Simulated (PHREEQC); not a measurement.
Part of a PHREEQC output (Pitzer model, pitzer.dat) (species under 1e-09 mol/kgw left out):

```
Initial solution 1.

-----------------------------Solution composition------------------------------

	Elements           Molality       Moles

	C(4)              2.800e-01   2.800e-01
	Na                9.000e-01   9.000e-01
	S(6)              1.700e-01   1.700e-01
	Si                2.800e-04   2.800e-04

----------------------------Description of solution----------------------------

                                       pH  =  11.426      Charge balance
                                       pe  =   4.000
    Specific Conductance (µS/cm,  25°C)  = 50568
                        Density (g/cm³)  =   1.04688
                               Volume (L)  =   1.00673
                        Activity of water  =   0.983
                 Ionic strength (mol/kgw)  =   1.345e+00
                       Mass of water (kg)  =   1.000e+00
                 Total alkalinity (eq/kg)  =   5.600e-01
                       Total CO2 (mol/kg)  =   2.800e-01
                       Temperature (°C)  =  25.00
                  Electrical balance (eq)  =  -8.065e-09
 Percent error, 100*(Cat-|An|)/(Cat+|An|)  =  -0.00
                               Iterations  =  17
                         Gamma iterations  =   4
                      Osmotic coefficient  =   0.71764
                         Density of water  =   0.99704
                                  Total H  = 1.110221e+02
                                  Total O  = 5.703160e+01

----------------------------Distribution of species----------------------------

                                                    MacInnes  MacInnes
                                MacInnes       Log       Log       Log    mole V
   Species          Molality    Activity  Molality  Activity     Gamma  cm³/mol

   OH-             4.259e-03   2.650e-03    -2.371    -2.577    -0.206     -1.58
   H2O             5.551e+01   9.826e-01     1.744    -0.008     0.000     18.07
C(4)          2.800e-01
   CO3-2           2.754e-01   2.797e-02    -0.560    -1.553    -0.993      1.26
   HCO3-           4.575e-03   2.292e-03    -2.340    -2.640    -0.300     28.03
   CO2             1.611e-08   1.922e-08    -7.793    -7.716     0.077     34.43
Na            9.000e-01
   Na+             9.000e-01   4.749e-01    -0.046    -0.323    -0.278     -0.13
S(6)          1.700e-01
   SO4-2           1.700e-01   1.392e-02    -0.770    -1.856    -1.087     20.04
Si            2.800e-04
   H3SiO4-         2.384e-04   1.079e-04    -3.623    -3.967    -0.344     29.04
   H2SiO4-2        3.905e-05   1.956e-06    -4.408    -5.709    -1.300     (0)
   H4SiO4          2.553e-06   2.747e-06    -5.593    -5.561     0.032     52.08

------------------------------Saturation indices-------------------------------

  Phase               SI** log IAP   log K(298 K,   1 atm)

  Burkeite         -6.43     -7.21   -0.77  Na6CO3(SO4)2
  Chalcedony       -2.00     -5.55   -3.55  SiO2
  CO2(g)           -6.25     -7.72   -1.47  CO2
  H2O(g)           -1.51     -0.01    1.50  H2O
  Mirabilite       -1.34     -2.58   -1.24  Na2SO4:10H2O
  Nahcolite        -2.56    -13.30  -10.74  NaHCO3
  Natron           -1.45     -2.28   -0.82  Na2CO3:10H2O
  Quartz           -1.57     -5.55   -3.98  SiO2
  SiO2(a)          -2.88     -5.55   -2.66  SiO2
  Thenardite       -2.20     -2.50   -0.30  Na2SO4
  Trona            -4.13    -15.52  -11.38  Na3H(CO3)2:2H2O

**For a gas, SI = log10(fugacity). Fugacity = pressure * phi / 1 atm.
  For ideal gases, phi = 1.
```

### Question
What share of the Si does its main species hold, and what mean charge does dissolved Si carry?

### Answer
H3SiO4- holds 85 % of the Si; over all its species the charge per Si is -1.13.

This is a speciation only: nothing precipitates in the calculation. In brines, pH and single-ion activities rest on the MacInnes convention. Rows of some solids may be left out of the saturation table. The pe isn't typed and stays at its default of 4, so the indices of metals, sulfur and redox gases mean little.
